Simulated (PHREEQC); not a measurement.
PHREEQC input (ion-association model, phreeqc.dat):

```
SOLUTION 1
  temp 25
  units mg/L
  pH 2.57
  pe 11
  Na 63.4 charge
  K 0.349
  Ca 31.7
  Mg 10.7
  Cl 41.7
  S(6) 458 as SO4
  B 0.00687
  N(5) 0.0382 as NO3
  P 4.75 as PO4
END
```

Output (species under 1e-08 mol/kgw left out):

```
Initial solution 1.

-----------------------------Solution composition------------------------------

	Elements           Molality       Moles

	B                 6.359e-07   6.359e-07
	Ca                7.914e-04   7.914e-04
	Cl                1.177e-03   1.177e-03
	K                 8.931e-06   8.931e-06
	Mg                4.404e-04   4.404e-04
	N(5)              6.164e-07   6.164e-07
	Na                4.604e-03   4.604e-03  Charge balance
	P                 5.004e-05   5.004e-05
	S(6)              4.771e-03   4.771e-03

----------------------------Description of solution----------------------------

                                       pH  =   2.570
                                       pe  =  11.000
    Specific Conductance (µS/cm,  25°C)  = 1890
                        Density (g/cm³)  =   0.99761
                               Volume (L)  =   1.00305
                        Activity of water  =   1.000
                 Ionic strength (mol/kgw)  =   1.415e-02
                       Mass of water (kg)  =   1.000e+00
                 Total alkalinity (eq/kg)  =  -3.692e-03
                       Temperature (°C)  =  25.00
                  Electrical balance (eq)  =   4.971e-14
 Percent error, 100*(Cat-|An|)/(Cat+|An|)  =   0.00
                               Iterations  =  10
                                  Total H  = 1.110162e+02
                                  Total O  = 5.552550e+01

----------------------------Distribution of species----------------------------

                                               Log       Log       Log    mole V
   Species          Molality    Activity  Molality  Activity     Gamma  cm³/mol

   H+              2.985e-03   2.692e-03    -2.525    -2.570    -0.045      0.00
   H2O             5.551e+01   9.998e-01     1.744    -0.000     0.000     18.07
B             6.359e-07
   H3BO3           6.359e-07   6.380e-07    -6.197    -6.195     0.001     39.23
Ca            7.914e-04
   Ca+2            6.243e-04   3.933e-04    -3.205    -3.405    -0.201    -17.87
   CaSO4           1.634e-04   1.639e-04    -3.787    -3.785     0.001      7.50
   CaHSO4+         3.270e-06   2.901e-06    -5.485    -5.538    -0.052     (0)
   CaH2PO4+        3.679e-07   3.279e-07    -6.434    -6.484    -0.050     (0)
Cl            1.177e-03
   Cl-             1.177e-03   1.042e-03    -2.929    -2.982    -0.053     18.16
K             8.931e-06
   K+              8.787e-06   7.775e-06    -5.056    -5.109    -0.053      9.08
   KSO4-           1.437e-07   1.280e-07    -6.843    -6.893    -0.050     34.19
Mg            4.404e-04
   Mg+2            3.265e-04   2.075e-04    -3.486    -3.683    -0.197    -21.56
   MgSO4           1.136e-04   1.140e-04    -3.944    -3.943     0.001      5.84
   MgH2PO4+        2.472e-07   2.202e-07    -6.607    -6.657    -0.050     (0)
N(5)          6.164e-07
   NO3-            6.164e-07   5.440e-07    -6.210    -6.264    -0.054     29.57
Na            4.604e-03
   Na+             4.551e-03   4.045e-03    -2.342    -2.393    -0.051     -1.35
   NaSO4-          5.333e-05   4.752e-05    -4.273    -4.323    -0.050     14.49
P             5.004e-05
   H2PO4-          3.656e-05   3.258e-05    -4.437    -4.487    -0.050     33.31
   H3PO4           1.287e-05   1.291e-05    -4.890    -4.889     0.001     47.41
   CaH2PO4+        3.679e-07   3.279e-07    -6.434    -6.484    -0.050     (0)
   MgH2PO4+        2.472e-07   2.202e-07    -6.607    -6.657    -0.050     (0)
S(6)          4.771e-03
   SO4-2           3.745e-03   2.344e-03    -2.427    -2.630    -0.204     14.84
   HSO4-           6.914e-04   6.134e-04    -3.160    -3.212    -0.052     40.36
   CaSO4           1.634e-04   1.639e-04    -3.787    -3.785     0.001      7.50
   MgSO4           1.136e-04   1.140e-04    -3.944    -3.943     0.001      5.84
   NaSO4-          5.333e-05   4.752e-05    -4.273    -4.323    -0.050     14.49
   CaHSO4+         3.270e-06   2.901e-06    -5.485    -5.538    -0.052     (0)
   KSO4-           1.437e-07   1.280e-07    -6.843    -6.893    -0.050     34.19

------------------------------Saturation indices-------------------------------

  Phase               SI** log IAP   log K(298 K,   1 atm)

  Gypsum           -1.45     -6.04   -4.58  CaSO4:2H2O
  H2(g)           -27.19    -30.29   -3.10  H2
  H2O(g)           -1.50     -0.00    1.50  H2O
  Halite           -6.95     -5.38    1.57  NaCl
  Hydroxyapatite  -30.70    -34.12   -3.42  Ca5(PO4)3OH
  O2(g)           -28.91    -31.80   -2.89  O2
  Sylvite          -8.99     -8.09    0.90  KCl

**For a gas, SI = log10(fugacity). Fugacity = pressure * phi / 1 atm.
  For ideal gases, phi = 1.
```

This is a speciation only: nothing precipitates in the calculation. Complexes and solids missing from the database can't appear. Rows of some solids may be left out of the saturation table.
